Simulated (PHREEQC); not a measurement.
Predominance of Mn at 25 °C: total Mn 0.0001 mol/kgw, Cl 0.00015, in an inert sodium salt; pH is set by adding NaOH or an inert acid, and the ionic strength runs from 0.011 to 0.15 mol/kgw over the map. No CO2 enters from the air. The second axis is pe, inside the stability field of water, with full redox equilibrium. The run lets Pyrochroite, Pyrolusite, Manganite, Hausmannite, Bixbyite precipitate or redissolve, and no other solid.  Each point names the form that holds most of the Mn.

Computed with PHREEQC (ion-association model, wateq4f.dat).

### Question
Which form predominates at each of these points? (1) pH 6, pe 13 (Eh 0.77 V); (2) pH 9, pe 10 (Eh 0.59 V); (3) pH 13, pe -10 (Eh -0.59 V); (4) pH 11, pe 1 (Eh 0.06 V); (5) pH 12, pe -8 (Eh -0.47 V); (6) pH 1, pe 14 (Eh 0.83 V).

### Answer
(1) Pyrolusite (solid); (2) Pyrolusite (solid); (3) Pyrochroite (solid); (4) Hausmannite (solid); (5) Pyrochroite (solid); (6) Mn+2.

Phases and species missing from the database can't appear, and slow reactions may keep a real system off this map.  Bromine and chlorine redox is not in the database.
